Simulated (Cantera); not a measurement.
Standard-state values (1 bar) from the NASA 1993 polynomials, evaluated with Cantera. Values are per mole of reaction as written; species without (g) are pure solids or liquids, kept so even where they would boil at 1 bar.

Question: Between 300 and 1848 K, where is each reaction favourable under standard conditions?
- 8 O₃(g) + 6 NH₃(g) + 9 Sr ⇌ 6 NO(g) + 9 Sr(OH)₂

Answer: 
- 8 O₃(g) + 6 NH₃(g) + 9 Sr ⇌ 6 NO(g) + 9 Sr(OH)₂: ΔG° is -8604 kJ at 300 K and -7136 kJ at 1848 K; it stays negative (K > 1). ΔH° is -8295 kJ and ΔS° -627 J/K at 1848 K.
